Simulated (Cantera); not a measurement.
A freely propagating, adiabatic, planar premixed flame of 5.79 % C₂H₆, 16.3 % O₂, 78.0 % N₂, unburnt at 575 K and 0.967 atm; mixture-averaged transport, grid criteria slope 0.08 and curve 0.16, no radiation.

Model: GRI-Mech 3.0 (53 species, 325 reactions), integrated in Cantera. Burning velocities carry a grid error of a few per cent, more on coarse grids.

x: mole fraction of selected species; z is measured from the peak of heat release.

```json
[
 {"z (mm)": "-1.18", "T (K)": "575", "u (m/s)": "0.826", "x C₂H₆": "0.0578", "x O₂": "0.162", "x OH": "<1e-8", "x H₂O": "0.000107", "x HCO": "<1e-8", "x C₂H₄": "1.10e-6"},
 {"z (mm)": "-0.786", "T (K)": "579", "u (m/s)": "0.834", "x C₂H₆": "0.0575", "x O₂": "0.161", "x OH": "<1e-8", "x H₂O": "0.000732", "x HCO": "<1e-8", "x C₂H₄": "1.30e-5"},
 {"z (mm)": "-0.590", "T (K)": "592", "u (m/s)": "0.857", "x C₂H₆": "0.0571", "x O₂": "0.160", "x OH": "<1e-8", "x H₂O": "0.00265", "x HCO": "<1e-8", "x C₂H₄": "7.48e-5"},
 {"z (mm)": "-0.393", "T (K)": "668", "u (m/s)": "0.977", "x C₂H₆": "0.0548", "x O₂": "0.152", "x OH": "?", "x H₂O": "0.0118", "x HCO": "<1e-8", "x C₂H₄": "0.000627"},
 {"z (mm)": "-0.197", "T (K)": "1044", "u (m/s)": "1.57", "x C₂H₆": "0.0373", "x O₂": "0.117", "x OH": "?", "x H₂O": "0.0483", "x HCO": "7.40e-7", "x C₂H₄": "0.00455"},
 {"z (mm)": "-0.0983", "T (K)": "1405", "u (m/s)": "2.16", "x C₂H₆": "0.0156", "x O₂": "0.0798", "x OH": "?", "x H₂O": "0.0801", "x HCO": "1.65e-5", "x C₂H₄": "0.00681"},
 {"z (mm)": "0", "T (K)": "1740", "u (m/s)": "2.72", "x C₂H₆": "0.00113", "x O₂": "0.0399", "x OH": "?", "x H₂O": "0.110", "x HCO": "5.20e-5", "x C₂H₄": "0.00300"},
 {"z (mm)": "0.0983", "T (K)": "1896", "u (m/s)": "2.97", "x C₂H₆": "6.21e-6", "x O₂": "0.0162", "x OH": "?", "x H₂O": "0.126", "x HCO": "2.03e-5", "x C₂H₄": "0.000207"},
 {"z (mm)": "0.197", "T (K)": "1941", "u (m/s)": "3.03", "x C₂H₆": "1.05e-8", "x O₂": "0.00721", "x OH": "0.00411", "x H₂O": "0.130", "x HCO": "2.65e-6", "x C₂H₄": "4.99e-6"},
 {"z (mm)": "0.393", "T (K)": "1970", "u (m/s)": "3.06", "x C₂H₆": "<1e-8", "x O₂": "0.00307", "x OH": "0.00437", "x H₂O": "0.130", "x HCO": "1.56e-7", "x C₂H₄": "<1e-8"},
 {"z (mm)": "0.786", "T (K)": "1999", "u (m/s)": "3.10", "x C₂H₆": "<1e-8", "x O₂": "0.00196", "x OH": "?", "x H₂O": "0.130", "x HCO": "1.11e-7", "x C₂H₄": "<1e-8"},
 {"z (mm)": "1.57", "T (K)": "2034", "u (m/s)": "3.14", "x C₂H₆": "<1e-8", "x O₂": "0.00126", "x OH": "?", "x H₂O": "0.132", "x HCO": "8.39e-8", "x C₂H₄": "<1e-8"},
 {"z (mm)": "3.15", "T (K)": "2067", "u (m/s)": "3.19", "x C₂H₆": "<1e-8", "x O₂": "0.000665", "x OH": "?", "x H₂O": "0.135", "x HCO": "5.71e-8", "x C₂H₄": "<1e-8"}
]
```

### Question
Some entries are withheld; supply them.

### Answer

- -0.393, x OH: 4.01e-8
- -0.197, x OH: 1.68e-5
- -0.0983, x OH: 0.000145
- 0, x OH: 0.00111
- 0.0983, x OH: 0.00301
- 0.786, x OH: 0.00398
- 1.57, x OH: 0.00332
- 3.15, x OH: 0.00247
